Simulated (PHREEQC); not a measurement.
PHREEQC input (ion-association model, wateq4f.dat):

```
SOLUTION 1
  temp 20
  units mol/kgw
  pH 7 charge
  F 0.133252
  N(-3) 0.036084
  Si 4.2e-05
END
```

Output (species under 1e-08 mol/kgw left out):

```
Initial solution 1.

-----------------------------Solution composition------------------------------

	Elements           Molality       Moles

	F                 1.333e-01   1.333e-01
	N(-3)             3.608e-02   3.608e-02
	Si                4.200e-05   4.200e-05

----------------------------Description of solution----------------------------

                                       pH  =   2.744      Charge balance
                                       pe  =   4.000
                        Activity of water  =   0.997
                 Ionic strength (mol/kgw)  =   3.821e-02
                       Mass of water (kg)  =   1.000e+00
                 Total alkalinity (eq/kg)  =  -9.717e-02
                       Temperature (°C)  =  20.00
                  Electrical balance (eq)  =   4.649e-18
 Percent error, 100*(Cat-|An|)/(Cat+|An|)  =   0.00
                               Iterations  =  20
                                  Total H  = 1.112538e+02
                                  Total O  = 5.550622e+01

----------------------------Distribution of species----------------------------

                                               Log       Log       Log    mole V
   Species          Molality    Activity  Molality  Activity     Gamma  cm³/mol

   H+              2.083e-03   1.803e-03    -2.681    -2.744    -0.063      0.00
   H2O             5.551e+01   9.974e-01     1.744    -0.001     0.000     18.05
F             1.333e-01
   HF              6.287e-02   6.343e-02    -1.202    -1.198     0.004     (0)
   F-              3.088e-02   2.564e-02    -1.510    -1.591    -0.081     (0)
   H2F2            1.242e-02   1.253e-02    -1.906    -1.902     0.004     (0)
   HF2-            7.206e-03   5.983e-03    -2.142    -2.223    -0.081     (0)
   SiF6-2          4.200e-05   2.107e-05    -4.377    -4.676    -0.300     (0)
N(-3)         3.608e-02
   NH4+            3.608e-02   3.023e-02    -1.443    -1.520    -0.077     (0)
Si            4.200e-05
   SiF6-2          4.200e-05   2.107e-05    -4.377    -4.676    -0.300     (0)

------------------------------Saturation indices-------------------------------

  Phase               SI** log IAP   log K(293 K,   1 atm)

  Chalcedony      -10.93    -14.54   -3.61  SiO2
  Cristobalite    -10.88    -14.54   -3.66  SiO2
  H2(g)           -13.49    -16.62   -3.13  H2
  H2O(g)           -1.64     -0.00    1.64  H2O
  NH3(g)          -10.05     -8.18    1.87  NH3
  O2(g)           -57.94    -60.79   -2.85  O2
  Quartz          -10.48    -14.54   -4.06  SiO2
  Silicagel       -11.47    -14.54   -3.07  SiO2
  SiO2(a)         -11.79    -14.54   -2.75  SiO2

**For a gas, SI = log10(fugacity). Fugacity = pressure * phi / 1 atm.
  For ideal gases, phi = 1.
```

No solid was allowed to form. wateq4f.dat counts part of the HF as a dimer, H2F2, which phreeqc.dat doesn't know; its constant is uncertain. SiF6-2 is the database's only silicon fluoride. Rows of some solids may be left out of the saturation table. The pe isn't typed and stays at its default of 4, so the indices of metals, sulfur and redox gases mean little.
